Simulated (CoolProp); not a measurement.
A single-stage vapour-compression cycle with the fluid: evaporating at 290.15 K (dew point), condensing at 342.15 K (bubble point), superheat 10 K, subcooling 0 K, compressor efficiency 0.75, no pressure losses. The same conditions are run with several fluids, on thermodynamics alone (safety and materials aside).

Computed with CoolProp (reference Helmholtz-energy equation of state of each fluid (cyclopropane: Polt 1992; R245ca: Zhou 2016; propane: Lemmon 2009; R1234ze(Z): Akasaka 2019; R115: Lemmon 2016; R407C: Lemmon 2003)). The equations of Platzer and Polt are older, rougher fits. Blends and air are pseudo-pure fits.

```json
[
 {"fluid": "cyclopropane", "cooling COP": "3.22", "pressure ratio": "3.50", "discharge temperature (K)": "376.2", "refrigerating effect (kJ/kg)": "304", "volumetric capacity (kJ/m³)": "3300"},
 {"fluid": "R245ca", "cooling COP": "3.28", "pressure ratio": "5.83", "discharge temperature (K)": "352.4", "refrigerating effect (kJ/kg)": "?", "volumetric capacity (kJ/m³)": "580"},
 {"fluid": "propane", "cooling COP": "2.76", "pressure ratio": "3.28", "discharge temperature (K)": "363.0", "refrigerating effect (kJ/kg)": "?", "volumetric capacity (kJ/m³)": "?"},
 {"fluid": "R1234ze(Z)", "cooling COP": "3.31", "pressure ratio": "4.91", "discharge temperature (K)": "361.5", "refrigerating effect (kJ/kg)": "150", "volumetric capacity (kJ/m³)": "?"},
 {"fluid": "R115", "cooling COP": "2.07", "pressure ratio": "?", "discharge temperature (K)": "351.3", "refrigerating effect (kJ/kg)": "43.3", "volumetric capacity (kJ/m³)": "?"},
 {"fluid": "R407C", "cooling COP": "2.37", "pressure ratio": "4.17", "discharge temperature (K)": "378.4", "refrigerating effect (kJ/kg)": "114", "volumetric capacity (kJ/m³)": "3690"}
]
```

**Question.** Some entries are withheld; supply them.

**Answer.** 
- R245ca, refrigerating effect (kJ/kg): 144
- propane, refrigerating effect (kJ/kg): 214
- propane, volumetric capacity (kJ/m³): 3370
- R1234ze(Z), volumetric capacity (kJ/m³): 967
- R115, pressure ratio: 3.42
- R115, volumetric capacity (kJ/m³): 2300
